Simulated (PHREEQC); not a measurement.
PHREEQC input (ion-association model, wateq4f.dat):

```
SOLUTION 1
  temp 25
  units mol/kgw
  pH 7 charge
  F 0.0019
  K 0.17
END
```

Output (species under 1e-08 mol/kgw left out):

```
Initial solution 1.

-----------------------------Solution composition------------------------------

	Elements           Molality       Moles

	F                 1.900e-03   1.900e-03
	K                 1.700e-01   1.700e-01

----------------------------Description of solution----------------------------

                                       pH  =  13.085      Charge balance
                                       pe  =   4.000
                        Activity of water  =   0.994
                 Ionic strength (mol/kgw)  =   1.700e-01
                       Mass of water (kg)  =   1.000e+00
                 Total alkalinity (eq/kg)  =   1.681e-01
                       Temperature (°C)  =  25.00
                  Electrical balance (eq)  =  -7.272e-12
 Percent error, 100*(Cat-|An|)/(Cat+|An|)  =  -0.00
                               Iterations  =  11
                                  Total H  = 1.111805e+02
                                  Total O  = 5.567432e+01

----------------------------Distribution of species----------------------------

                                               Log       Log       Log    mole V
   Species          Molality    Activity  Molality  Activity     Gamma  cm³/mol

   OH-             1.681e-01   1.210e-01    -0.774    -0.917    -0.143     (0)
   H2O             5.551e+01   9.942e-01     1.744    -0.003     0.000     18.07
F             1.900e-03
   F-              1.900e-03   1.368e-03    -2.721    -2.864    -0.143     (0)
K             1.700e-01
   K+              1.700e-01   1.231e-01    -0.770    -0.910    -0.140     (0)

------------------------------Saturation indices-------------------------------

  Phase               SI** log IAP   log K(298 K,   1 atm)

  H2(g)           -34.17    -37.32   -3.15  H2
  H2O(g)           -1.51     -0.00    1.51  H2O
  O2(g)           -14.85    -17.75   -2.89  O2

**For a gas, SI = log10(fugacity). Fugacity = pressure * phi / 1 atm.
  For ideal gases, phi = 1.
```

No solid was allowed to form. Rows of some solids may be left out of the saturation table. The pe isn't typed and stays at its default of 4, so the indices of metals, sulfur and redox gases mean little.
